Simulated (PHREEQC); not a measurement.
KOH is added in steps, without added water, to 1 kg of water holding 7.6 mmol/kgw ZnBr2 and 3.3 mmol/kgw MgBr2, at 80 °C. O2 is buffered at 0.21 atm. CO2 from the air is kept out. Nothing may precipitate in this run.

Base run: PHREEQC, ion-association model, wateq4f.dat. Each further column changes one thing. The table gives MgOH+ (mol/kgw).

| KOH added (mol) | base | Debye-Hückel limiting law | all activity coefficients set to 1 | Davies equation for every ion |
|---|---|---|---|---|
| 0 | 3.88e-8 | 3.72e-8 | 4.73e-8 | 3.91e-8 |
| 0.002175 | 8.25e-6 | 8.37e-6 | 8.46e-6 | 8.39e-6 |
| 0.005075 | 3.72e-5 | 3.73e-5 | 3.89e-5 | 3.77e-5 |
| 0.00725 | 0.000123 | 0.000119 | 0.000140 | 0.000123 |
| 0.009425 | 0.000382 | 0.000354 | 0.000473 | 0.000376 |
| 0.01232 | 0.000897 | 0.000830 | 0.00111 | 0.000882 |
| 0.0145 | 0.00131 | 0.00122 | 0.00159 | 0.00130 |
| 0.01667 | 0.00171 | 0.00160 | 0.00204 | 0.00169 |
| 0.01957 | 0.00213 | 0.00201 | 0.00248 | 0.00211 |
| 0.02175 | 0.00236 | 0.00224 | 0.00269 | 0.00234 |
| 0.02392 | 0.00252 | 0.00241 | 0.00283 | 0.00251 |
| 0.02683 | 0.00268 | 0.00256 | 0.00295 | 0.00266 |
| 0.029 | 0.00276 | 0.00265 | 0.00301 | 0.00274 |

In at least one series the solution becomes supersaturated in solids that the run did not let form, among them Brucite, Zn(OH)2-e. Constants without temperature data keep their 25 °C values here.
